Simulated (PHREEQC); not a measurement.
PHREEQC input (ion-association model, phreeqc.dat):

```
SOLUTION 1
  temp 89
  units mmol/kgw
  pH 7 charge
  S(6) 4.58
  Cu(2) 4.2
  B 0.35
  F 1.4
  Na 0.76
  C(4) 1 CO2(g) -3.4
END
```

Output:

```
Initial solution 1.

-----------------------------Solution composition------------------------------

	Elements           Molality       Moles

	B                 3.500e-04   3.500e-04
	C(4)              4.586e-06   4.586e-06  Equilibrium with CO2(g)
	Cu(2)             4.200e-03   4.200e-03
	F                 1.400e-03   1.400e-03
	Na                7.600e-04   7.600e-04
	S(6)              4.580e-03   4.580e-03

----------------------------Description of solution----------------------------

                                       pH  =   3.554      Charge balance
                                       pe  =   4.000
    Specific Conductance (µS/cm,  89°C)  = 2500
                        Density (g/cm³)  =   0.96671
                               Volume (L)  =   1.03524
                        Activity of water  =   1.000
                 Ionic strength (mol/kgw)  =   1.367e-02
                       Mass of water (kg)  =   1.000e+00
                 Total alkalinity (eq/kg)  =  -1.400e-03
                       Total CO2 (mol/kg)  =   4.586e-06
                       Temperature (°C)  =  89.00
                  Electrical balance (eq)  =   8.890e-16
 Percent error, 100*(Cat-|An|)/(Cat+|An|)  =   0.00
                               Iterations  =   9
                                  Total H  = 1.110149e+02
                                  Total O  = 5.552559e+01

----------------------------Distribution of species----------------------------

                                               Log       Log       Log    mole V
   Species          Molality    Activity  Molality  Activity     Gamma  cm³/mol

   H+              3.137e-04   2.794e-04    -3.504    -3.554    -0.050      0.00
   OH-             1.553e-09   1.353e-09    -8.809    -8.869    -0.060     -4.98
   H2O             5.551e+01   9.998e-01     1.744    -0.000     0.000     18.65
B             3.500e-04
   H3BO3           3.476e-04   3.487e-04    -3.459    -3.458     0.001     42.01
   BF2(OH)2-       2.031e-06   1.774e-06    -5.692    -5.751    -0.059     (0)
   BF(OH)3-        1.416e-07   1.237e-07    -6.849    -6.908    -0.059     (0)
   BF3OH-          1.218e-07   1.064e-07    -6.914    -6.973    -0.059     (0)
   BF4-            6.641e-08   5.802e-08    -7.178    -7.236    -0.059     (0)
   H2BO3-          2.151e-09   1.879e-09    -8.667    -8.726    -0.059     (0)
C(4)          4.586e-06
   CO2             4.571e-06   4.585e-06    -5.340    -5.339     0.001     38.03
   HCO3-           7.900e-09   6.941e-09    -8.102    -8.159    -0.056     25.38
   CuHCO3+         7.483e-09   6.537e-09    -8.126    -8.185    -0.059     (0)
   CuCO3           1.837e-11   1.843e-11   -10.736   -10.734     0.001     (0)
   NaHCO3          1.896e-12   1.902e-12   -11.722   -11.721     0.001      1.80
   (CO2)2          1.675e-12   1.680e-12   -11.776   -11.775     0.001     76.06
   CO3-2           3.065e-15   1.827e-15   -14.514   -14.738    -0.225    -10.55
   NaCO3-          3.647e-16   3.186e-16   -15.438   -15.497    -0.059     -1.50
   Cu(CO3)2-2      7.280e-23   4.239e-23   -22.138   -22.373    -0.235     (0)
Cu(2)         4.200e-03
   Cu+2            3.121e-03   1.879e-03    -2.506    -2.726    -0.220    -28.40
   CuSO4           1.045e-03   1.048e-03    -2.981    -2.980     0.001     17.25
   CuF+            3.257e-05   2.845e-05    -4.487    -4.546    -0.059     (0)
   Cu2(OH)2+2      6.355e-07   3.701e-07    -6.197    -6.432    -0.235     (0)
   CuOH+           7.701e-08   6.724e-08    -7.113    -7.172    -0.059     (0)
   CuHCO3+         7.483e-09   6.537e-09    -8.126    -8.185    -0.059     (0)
   Cu(OH)2         5.012e-10   5.028e-10    -9.300    -9.299     0.001     (0)
   CuCO3           1.837e-11   1.843e-11   -10.736   -10.734     0.001     (0)
   Cu(OH)3-        1.241e-19   1.084e-19   -18.906   -18.965    -0.059     (0)
   Cu(CO3)2-2      7.280e-23   4.239e-23   -22.138   -22.373    -0.235     (0)
   Cu(OH)4-2       1.330e-28   7.742e-29   -27.876   -28.111    -0.235     (0)
F             1.400e-03
   HF              7.694e-04   7.719e-04    -3.114    -3.112     0.001     14.02
   F-              5.892e-04   5.133e-04    -3.230    -3.290    -0.060     -3.08
   CuF+            3.257e-05   2.845e-05    -4.487    -4.546    -0.059     (0)
   BF2(OH)2-       2.031e-06   1.774e-06    -5.692    -5.751    -0.059     (0)
   HF2-            1.884e-06   1.645e-06    -5.725    -5.784    -0.059     22.13
   NaF             1.934e-07   1.940e-07    -6.714    -6.712     0.001      8.55
   BF(OH)3-        1.416e-07   1.237e-07    -6.849    -6.908    -0.059     (0)
   BF3OH-          1.218e-07   1.064e-07    -6.914    -6.973    -0.059     (0)
   BF4-            6.641e-08   5.802e-08    -7.178    -7.236    -0.059     (0)
H(0)          6.519e-19
   H2              3.260e-19   3.270e-19   -18.487   -18.485     0.001     28.57
Na            7.600e-04
   Na+             7.499e-04   6.567e-04    -3.125    -3.183    -0.058      0.33
   NaSO4-          9.932e-06   8.727e-06    -5.003    -5.059    -0.056      8.55
   NaF             1.934e-07   1.940e-07    -6.714    -6.712     0.001      8.55
   NaHCO3          1.896e-12   1.902e-12   -11.722   -11.721     0.001      1.80
   NaCO3-          3.647e-16   3.186e-16   -15.438   -15.497    -0.059     -1.50
   NaOH            8.858e-23   8.886e-23   -22.053   -22.051     0.001     (0)
O(0)          7.848e-39
   O2              3.924e-39   3.936e-39   -38.406   -38.405     0.001     33.50
S(6)          4.580e-03
   SO4-2           3.211e-03   1.898e-03    -2.493    -2.722    -0.228     14.71
   CuSO4           1.045e-03   1.048e-03    -2.981    -2.980     0.001     17.25
   HSO4-           3.139e-04   2.742e-04    -3.503    -3.562    -0.059     41.23
   NaSO4-          9.932e-06   8.727e-06    -5.003    -5.059    -0.056      8.55

------------------------------Saturation indices-------------------------------

  Phase               SI** log IAP   log K(362 K,   1 atm)

  CO2(g)           -3.40     -5.34   -1.94  CO2	 Pressure   0.0 atm, phi 1.000
  H2(g)           -15.37    -18.49   -3.12  H2
  H2O(g)           -0.18     -0.00    0.18  H2O
  O2(g)           -35.29    -38.40   -3.11  O2

**For a gas, SI = log10(fugacity). Fugacity = pressure * phi / 1 atm.
  For ideal gases, phi = 1.
```

This is a speciation only: nothing precipitates in the calculation. Away from 25 °C the constants follow the database's enthalpies or fits; those with neither stay at their 25 °C values. Real BF4- forms and hydrolyses slowly; the run takes it at equilibrium. Rows of some solids may be left out of the saturation table. The pe isn't typed and stays at its default of 4, so the indices of metals, sulfur and redox gases mean little. Solids whose constants lack an enthalpy keep their 25 °C log K in the table.
